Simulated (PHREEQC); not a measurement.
Part of a PHREEQC output (ion-association model, wateq4f.dat) (species under 1e-09 mol/kgw left out):

```
Initial solution 1.

-----------------------------Solution composition------------------------------

	Elements           Molality       Moles

	F                 7.210e-03   7.210e-03
	N(-3)             5.500e-05   5.500e-05
	P                 5.500e-04   5.500e-04
	Si                8.200e-07   8.200e-07

----------------------------Description of solution----------------------------

                                       pH  =   2.669      Charge balance
                                       pe  =   4.000
                        Activity of water  =   1.000
                 Ionic strength (mol/kgw)  =   2.307e-03
                       Mass of water (kg)  =   1.000e+00
                 Total alkalinity (eq/kg)  =  -7.705e-03
                       Temperature (°C)  =  20.00
                  Electrical balance (eq)  =  -2.883e-15
 Percent error, 100*(Cat-|An|)/(Cat+|An|)  =  -0.00
                               Iterations  =  10
                                  Total H  = 1.110215e+02
                                  Total O  = 5.550842e+01

----------------------------Distribution of species----------------------------

                                               Log       Log       Log    mole V
   Species          Molality    Activity  Molality  Activity     Gamma  cm³/mol

   H+              2.251e-03   2.144e-03    -2.648    -2.669    -0.021      0.00
   H2O             5.551e+01   9.998e-01     1.744    -0.000     0.000     18.05
F             7.210e-03
   HF              5.131e-03   5.134e-03    -2.290    -2.290     0.000     (0)
   F-              1.841e-03   1.746e-03    -2.735    -2.758    -0.023     (0)
   H2F2            8.202e-05   8.207e-05    -4.086    -4.086     0.000     (0)
   HF2-            3.477e-05   3.297e-05    -4.459    -4.482    -0.023     (0)
   SiF6-2          8.195e-07   6.660e-07    -6.086    -6.177    -0.090     (0)
N(-3)         5.500e-05
   NH4+            5.500e-05   5.218e-05    -4.260    -4.282    -0.023     (0)
P             5.500e-04
   H2PO4-          4.290e-04   4.075e-04    -3.368    -3.390    -0.022     (0)
   H3PO4           1.210e-04   1.210e-04    -3.917    -3.917     0.000     (0)
   HPO4-2          1.411e-08   1.147e-08    -7.850    -7.940    -0.090     (0)
Si            8.200e-07
   SiF6-2          8.195e-07   6.660e-07    -6.086    -6.177    -0.090     (0)

------------------------------Saturation indices-------------------------------

  Phase               SI** log IAP   log K(293 K,   1 atm)

  Chalcedony       -5.73     -9.34   -3.61  SiO2
  Cristobalite     -5.68     -9.34   -3.66  SiO2
  H2(g)           -13.34    -16.47   -3.13  H2
  H2O(g)           -1.64     -0.00    1.64  H2O
  NH3(g)          -12.89    -11.01    1.87  NH3
  O2(g)           -58.24    -61.09   -2.85  O2
  Quartz           -5.28     -9.34   -4.06  SiO2
  Silicagel        -6.26     -9.34   -3.07  SiO2
  SiO2(a)          -6.58     -9.34   -2.75  SiO2

**For a gas, SI = log10(fugacity). Fugacity = pressure * phi / 1 atm.
  For ideal gases, phi = 1.
```

What share of the F does its main species hold, and what mean charge does dissolved F carry?

HF holds 71 % of the F; over all its species the charge per F is -0.26.

Precipitation was switched off in this run. Complexes and solids missing from the database can't appear. H3PO4, which wateq4f.dat lacks, is added to it with the constant of phreeqc.dat. SiF6-2 is the database's only silicon fluoride. Rows of some solids may be left out of the saturation table. The pe isn't typed and stays at its default of 4, so the indices of metals, sulfur and redox gases mean little.
